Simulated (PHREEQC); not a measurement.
Part of a PHREEQC output (ion-association model, wateq4f.dat) (species under 1e-09 mol/kgw left out):

```
Initial solution 1.

-----------------------------Solution composition------------------------------

	Elements           Molality       Moles

	Cl                1.900e-01   1.900e-01
	K                 3.200e-02   3.200e-02
	Na                1.900e-01   1.900e-01
	P                 3.300e-02   3.300e-02

----------------------------Description of solution----------------------------

                                       pH  =   3.651      Charge balance
                                       pe  =   4.000
                        Activity of water  =   0.992
                 Ionic strength (mol/kgw)  =   2.223e-01
                       Mass of water (kg)  =   1.000e+00
                 Total alkalinity (eq/kg)  =  -1.000e-03
                       Temperature (°C)  =  25.00
                  Electrical balance (eq)  =   9.278e-13
 Percent error, 100*(Cat-|An|)/(Cat+|An|)  =   0.00
                               Iterations  =  11
                                  Total H  = 1.110794e+02
                                  Total O  = 5.563822e+01

----------------------------Distribution of species----------------------------

                                               Log       Log       Log    mole V
   Species          Molality    Activity  Molality  Activity     Gamma  cm³/mol

   H+              2.814e-04   2.233e-04    -3.551    -3.651    -0.100      0.00
   H2O             5.551e+01   9.924e-01     1.744    -0.003     0.000     18.07
Cl            1.900e-01
   Cl-             1.900e-01   1.337e-01    -0.721    -0.874    -0.153     (0)
K             3.200e-02
   K+              3.200e-02   2.252e-02    -1.495    -1.647    -0.153     (0)
   KHPO4-          3.935e-07   2.911e-07    -6.405    -6.536    -0.131     (0)
Na            1.900e-01
   Na+             1.900e-01   1.403e-01    -0.721    -0.853    -0.132     (0)
   NaHPO4-         2.451e-06   1.813e-06    -5.611    -5.742    -0.131     (0)
P             3.300e-02
   H2PO4-          3.223e-02   2.384e-02    -1.492    -1.623    -0.131     (0)
   H3PO4           7.446e-04   7.837e-04    -3.128    -3.106     0.022     (0)
   HPO4-2          2.310e-05   6.629e-06    -4.636    -5.179    -0.542     (0)
   NaHPO4-         2.451e-06   1.813e-06    -5.611    -5.742    -0.131     (0)
   KHPO4-          3.935e-07   2.911e-07    -6.405    -6.536    -0.131     (0)

------------------------------Saturation indices-------------------------------

  Phase               SI** log IAP   log K(298 K,   1 atm)

  H2(g)           -15.30    -18.45   -3.15  H2
  H2O(g)           -1.51     -0.00    1.51  H2O
  Halite           -3.31     -1.73    1.58  NaCl
  O2(g)           -52.59    -55.48   -2.89  O2

**For a gas, SI = log10(fugacity). Fugacity = pressure * phi / 1 atm.
  For ideal gases, phi = 1.
```

**Question.** What share of the P does its main species hold, and what mean charge does dissolved P carry?

**Answer.** H2PO4- holds 98 % of the P; over all its species the charge per P is -0.98.

Precipitation was switched off in this run. Complexes and solids missing from the database can't appear. H3PO4, which wateq4f.dat lacks, is added to it with the constant of phreeqc.dat. Rows of some solids may be left out of the saturation table. The pe isn't typed and stays at its default of 4, so the indices of metals, sulfur and redox gases mean little.
